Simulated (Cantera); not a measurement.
Predominance diagram of Cu at 1077 °C against the partial pressures of O2 and F2 (log10, bar). Standard-state values (1 bar) from the NASA 1993 polynomials, evaluated with Cantera. Candidates: Cu(s), CuF2(l), CuO(s), Cu2O(s). Only these pure phases compete in this equilibrium. 

```
log p(F2) \ log p(O2)
        columns: -24, -22.5, -21.1, -19.6, -18.1, -16.6, -15.2, -13.7, -12.2, -10.8, -9.3, -7.8, -6.4, -4.9, -3.4, -1.9, -0.5, 1
      0  A A A A A A A A A A A A A A A A A A
   -2.4  A A A A A A A A A A A A A A A A A A
   -4.8  A A A A A A A A A A A A A A A A A A
   -7.1  A A A A A A A A A A A A A A A A A A
   -9.5  A A A A A A A A A A A A A A A A A A
  -11.9  A A A A A A A A A A A A A A A A A B
  -14.2  C C C C C C C C C C C C C D D D D B
  -16.6  C C C C C C C C C C C C C D D D D B
    -19  C C C C C C C C C C C C C D D D D B
```

A: CuF2(l); B: CuO(s); C: Cu(s); D: Cu2O(s).
